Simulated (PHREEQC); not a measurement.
PHREEQC input (ion-association model, wateq4f.dat):

```
SOLUTION 1
  temp 50
  units mmol/kgw
  pH 7 charge
  S(6) 33.8
  Zn 7.8
  Mg 26.32
  Cl 0.64
END
```

Output (species under 1e-12 mol/kgw left out):

```
Initial solution 1.

-----------------------------Solution composition------------------------------

	Elements           Molality       Moles

	Cl                6.400e-04   6.400e-04
	Mg                2.632e-02   2.632e-02
	S(6)              3.380e-02   3.380e-02
	Zn                7.800e-03   7.800e-03

----------------------------Description of solution----------------------------

                                       pH  =   5.625      Charge balance
                                       pe  =   4.000
                        Activity of water  =   0.999
                 Ionic strength (mol/kgw)  =   6.479e-02
                       Mass of water (kg)  =   1.000e+00
                 Total alkalinity (eq/kg)  =   3.774e-16
                       Temperature (°C)  =  50.00
                  Electrical balance (eq)  =  -6.645e-14
 Percent error, 100*(Cat-|An|)/(Cat+|An|)  =  -0.00
                               Iterations  =  10
                                  Total H  = 1.110124e+02
                                  Total O  = 5.564142e+01

----------------------------Distribution of species----------------------------

                                               Log       Log       Log    mole V
   Species          Molality    Activity  Molality  Activity     Gamma  cm³/mol

   H+              2.834e-06   2.372e-06    -5.548    -5.625    -0.077      0.00
   OH-             2.847e-08   2.236e-08    -7.546    -7.651    -0.105     (0)
   H2O             5.551e+01   9.991e-01     1.744    -0.000     0.000     18.23
Cl            6.400e-04
   Cl-             6.314e-04   4.970e-04    -3.200    -3.304    -0.104     (0)
   ZnCl+           8.534e-06   6.753e-06    -5.069    -5.170    -0.102     (0)
   ZnOHCl          1.247e-08   1.265e-08    -7.904    -7.898     0.006     (0)
   ZnCl2           3.799e-09   3.856e-09    -8.420    -8.414     0.006     (0)
   ZnCl3-          3.120e-12   2.469e-12   -11.506   -11.607    -0.102     (0)
Mg            2.632e-02
   MgSO4           1.424e-02   1.445e-02    -1.846    -1.840     0.006     (0)
   Mg+2            1.208e-02   5.292e-03    -1.918    -2.276    -0.358     (0)
   MgOH+           7.952e-08   6.497e-08    -7.100    -7.187    -0.088     (0)
S(6)          3.380e-02
   SO4-2           1.561e-02   6.432e-03    -1.807    -2.192    -0.385     (0)
   MgSO4           1.424e-02   1.445e-02    -1.846    -1.840     0.006     (0)
   ZnSO4           3.239e-03   3.288e-03    -2.490    -2.483     0.006     (0)
   Zn(SO4)2-2      3.551e-04   1.439e-04    -3.450    -3.842    -0.392     (0)
   HSO4-           3.374e-06   2.689e-06    -5.472    -5.570    -0.099     (0)
Zn            7.800e-03
   Zn+2            4.191e-03   1.826e-03    -2.378    -2.739    -0.361     (0)
   ZnSO4           3.239e-03   3.288e-03    -2.490    -2.483     0.006     (0)
   Zn(SO4)2-2      3.551e-04   1.439e-04    -3.450    -3.842    -0.392     (0)
   ZnCl+           8.534e-06   6.753e-06    -5.069    -5.170    -0.102     (0)
   ZnOH+           6.079e-06   4.850e-06    -5.216    -5.314    -0.098     (0)
   ZnOHCl          1.247e-08   1.265e-08    -7.904    -7.898     0.006     (0)
   Zn(OH)2         4.017e-09   4.078e-09    -8.396    -8.390     0.006     (0)
   ZnCl2           3.799e-09   3.856e-09    -8.420    -8.414     0.006     (0)
   ZnCl3-          3.120e-12   2.469e-12   -11.506   -11.607    -0.102     (0)

------------------------------Saturation indices-------------------------------

  Phase               SI** log IAP   log K(323 K,   1 atm)

  Bianchite        -3.16     -4.93   -1.77  ZnSO4:6H2O
  Brucite          -6.33      8.97   15.30  Mg(OH)2
  Epsomite         -2.49     -4.47   -1.98  MgSO4:7H2O
  Goslarite        -3.16     -4.93   -1.77  ZnSO4:7H2O
  H2(g)           -19.25    -22.50   -3.25  H2
  H2O(g)           -0.91     -0.00    0.91  H2O
  O2(g)           -36.91    -39.94   -3.03  O2
  Zincite(c)       -1.39      8.51    9.90  ZnO
  Zincosite        -6.85     -4.93    1.92  ZnSO4
  Zn(OH)2-a        -3.94      8.51   12.45  Zn(OH)2
  Zn(OH)2-b        -3.24      8.51   11.75  Zn(OH)2
  Zn(OH)2-c        -3.69      8.51   12.20  Zn(OH)2
  Zn(OH)2-e        -2.99      8.51   11.50  Zn(OH)2
  Zn(OH)2-g        -3.20      8.51   11.71  Zn(OH)2
  Zn2(OH)2SO4      -3.92      3.58    7.50  Zn2(OH)2SO4
  Zn2(OH)3Cl       -7.11      8.09   15.20  Zn2(OH)3Cl
  Zn3O(SO4)2      -16.85     -1.35   15.50  ZnO:2ZnSO4
  Zn4(OH)6SO4      -7.80     20.60   28.40  Zn4(OH)6SO4
  Zn5(OH)8Cl2     -13.80     24.70   38.50  Zn5(OH)8Cl2
  ZnCl2           -15.38     -9.35    6.04  ZnCl2
  ZnMetal         -34.41    -10.74   23.67  Zn
  ZnO(a)           -2.80      8.51   11.31  ZnO
  ZnSO4:H2O        -3.76     -4.93   -1.17  ZnSO4:H2O

**For a gas, SI = log10(fugacity). Fugacity = pressure * phi / 1 atm.
  For ideal gases, phi = 1.
```

Precipitation was switched off in this run. At this temperature some constants are extrapolated from 25 °C, and those without enthalpy data are left unchanged. Rows of some solids may be left out of the saturation table. The pe isn't typed and stays at its default of 4, so the indices of metals, sulfur and redox gases mean little. Solids whose constants lack an enthalpy keep their 25 °C log K in the table.
